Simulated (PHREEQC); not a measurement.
Nickel, zinc or cadmium bath: speciation

Consider water at 60 °C with 0.26 mol/kgw CdCl2, 0.00084 mol/kgw NaCl, 0.24 mol/kgw MnSO4 and 0.031 mol/kgw MgBr2. Closed to the air; pH follows from the charge balance.

All values are PHREEQC results (ion-association model, wateq4f.dat), not measurements.

**Question.** Give the saturation index SI = log(IAP/K) of Epsomite (MgSO4:7H2O), CdOHCl (CdOHCl), Halite (NaCl), before anything precipitates. Which could form?

**Answer.** Epsomite -2.49; CdOHCl -0.59; Halite -5.77. All of them are undersaturated. (pH 5.45.)

Caution: at this ionic strength the ion-association model is outside its range; a Pitzer model would be the better tool where its parameters exist. At this temperature some constants are extrapolated from 25 °C, and those without enthalpy data are left unchanged.
